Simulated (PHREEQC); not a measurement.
Part of a PHREEQC output (ion-association model, wateq4f.dat) (species under 1e-09 mol/kgw left out):

```
Initial solution 1.

-----------------------------Solution composition------------------------------

	Elements           Molality       Moles

	C(4)              4.701e-02   4.701e-02
	Na                2.040e-01   2.040e-01

----------------------------Description of solution----------------------------

                                       pH  =  13.060      Charge balance
                                       pe  =   4.000
                        Activity of water  =   0.994
                 Ionic strength (mol/kgw)  =   2.089e-01
                       Mass of water (kg)  =   1.000e+00
                 Total alkalinity (eq/kg)  =   2.040e-01
                       Total CO2 (mol/kg)  =   4.701e-02
                       Temperature (°C)  =  20.00
                  Electrical balance (eq)  =   9.881e-15
 Percent error, 100*(Cat-|An|)/(Cat+|An|)  =   0.00
                               Iterations  =  12
                                  Total H  = 1.111225e+02
                                  Total O  = 5.575725e+01

----------------------------Distribution of species----------------------------

                                               Log       Log       Log    mole V
   Species          Molality    Activity  Molality  Activity     Gamma  cm³/mol

   OH-             1.100e-01   7.758e-02    -0.959    -1.110    -0.152     (0)
   H2O             5.551e+01   9.942e-01     1.744    -0.003     0.000     18.05
C(4)          4.701e-02
   CO3-2           2.595e-02   7.998e-03    -1.586    -2.097    -0.511     (0)
   NaCO3-          2.103e-02   1.567e-02    -1.677    -1.805    -0.128     (0)
   HCO3-           2.218e-05   1.652e-05    -4.654    -4.782    -0.128     (0)
   NaHCO3          1.204e-06   1.264e-06    -5.919    -5.898     0.021     (0)
Na            2.040e-01
   Na+             1.830e-01   1.360e-01    -0.738    -0.867    -0.129     (0)
   NaCO3-          2.103e-02   1.567e-02    -1.677    -1.805    -0.128     (0)
   NaHCO3          1.204e-06   1.264e-06    -5.919    -5.898     0.021     (0)

------------------------------Saturation indices-------------------------------

  Phase               SI** log IAP   log K(293 K,   1 atm)

  CO2(g)          -10.05    -11.46   -1.41  CO2
  H2(g)           -34.12    -37.25   -3.13  H2
  H2O(g)           -1.64     -0.00    1.64  H2O
  Nahcolite        -5.05     -5.65   -0.59  NaHCO3
  Natron           -2.35     -3.86   -1.51  Na2CO3:10H2O
  O2(g)           -16.67    -19.53   -2.85  O2
  Thermonatrite    -3.99     -3.83    0.16  Na2CO3:H2O
  Trona            -8.91     -9.48   -0.57  NaHCO3:Na2CO3:2H2O

**For a gas, SI = log10(fugacity). Fugacity = pressure * phi / 1 atm.
  For ideal gases, phi = 1.
```

### Question
What share of the C does its main species hold, and what mean charge does dissolved C carry?

### Answer
CO3-2 holds 55 % of the C; over all its species the charge per C is -1.55.

Precipitation was switched off in this run. Rows of some solids may be left out of the saturation table. The pe isn't typed and stays at its default of 4, so the indices of metals, sulfur and redox gases mean little.
